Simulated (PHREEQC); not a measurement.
PHREEQC input (ion-association model, phreeqc.dat):

```
SOLUTION 1
  temp 25
  units mol/kgw
  pH 7 charge
  S(6) 0.29
  Na 0.29
  N(-3) 0.0031
  Cl 0.025
  K 0.025
END
```

Output (species under 1e-10 mol/kgw left out):

```
Initial solution 1.

-----------------------------Solution composition------------------------------

	Elements           Molality       Moles

	Cl                2.500e-02   2.500e-02
	K                 2.500e-02   2.500e-02
	N(-3)             3.100e-03   3.100e-03
	Na                2.900e-01   2.900e-01
	S(6)              2.900e-01   2.900e-01

----------------------------Description of solution----------------------------

                                       pH  =   1.095      Charge balance
                                       pe  =   4.000
    Specific Conductance (µS/cm,  25°C)  = 52085
                        Density (g/cm³)  =   1.02351
                               Volume (L)  =   1.01292
                        Activity of water  =   0.988
                 Ionic strength (mol/kgw)  =   4.781e-01
                       Mass of water (kg)  =   1.000e+00
                 Total alkalinity (eq/kg)  =  -2.869e-01
                       Temperature (°C)  =  25.00
                  Electrical balance (eq)  =   1.399e-13
 Percent error, 100*(Cat-|An|)/(Cat+|An|)  =   0.00
                               Iterations  =   8
                                  Total H  = 1.113117e+02
                                  Total O  = 5.666622e+01

----------------------------Distribution of species----------------------------

                                               Log       Log       Log    mole V
   Species          Molality    Activity  Molality  Activity     Gamma  cm³/mol

   H+              1.050e-01   8.038e-02    -0.979    -1.095    -0.116      0.00
   H2O             5.551e+01   9.879e-01     1.744    -0.005     0.000     18.07
Cl            2.500e-02
   Cl-             2.500e-02   1.632e-02    -1.602    -1.787    -0.185     18.68
K             2.500e-02
   K+              2.249e-02   1.454e-02    -1.648    -1.837    -0.189      9.55
   KSO4-           2.509e-03   1.742e-03    -2.600    -2.759    -0.158     34.73
N(-3)         3.100e-03
   NH4+            2.630e-03   1.567e-03    -2.580    -2.805    -0.225     18.38
   NH4SO4-         4.700e-04   3.441e-04    -3.328    -3.463    -0.135     39.39
Na            2.900e-01
   Na+             2.665e-01   1.913e-01    -0.574    -0.718    -0.144     -0.65
   NaSO4-          2.354e-02   1.635e-02    -1.628    -1.787    -0.158     19.93
S(6)          2.900e-01
   HSO4-           1.819e-01   1.332e-01    -0.740    -0.875    -0.135     40.86
   SO4-2           8.153e-02   1.705e-02    -1.089    -1.768    -0.680     17.00
   NaSO4-          2.354e-02   1.635e-02    -1.628    -1.787    -0.158     19.93
   KSO4-           2.509e-03   1.742e-03    -2.600    -2.759    -0.158     34.73
   NH4SO4-         4.700e-04   3.441e-04    -3.328    -3.463    -0.135     39.39

------------------------------Saturation indices-------------------------------

  Phase               SI** log IAP   log K(298 K,   1 atm)

  H2(g)           -10.24    -13.34   -3.10  H2
  H2O(g)           -1.51     -0.01    1.50  H2O
  Halite           -4.08     -2.51    1.57  NaCl
  NH3(g)          -12.75    -10.95    1.80  NH3
  O2(g)           -62.82    -65.71   -2.89  O2
  Sylvite          -4.52     -3.62    0.90  KCl

**For a gas, SI = log10(fugacity). Fugacity = pressure * phi / 1 atm.
  For ideal gases, phi = 1.
```

Precipitation was switched off in this run. Complexes and solids missing from the database can't appear. Rows of some solids may be left out of the saturation table. The pe isn't typed and stays at its default of 4, so the indices of metals, sulfur and redox gases mean little.
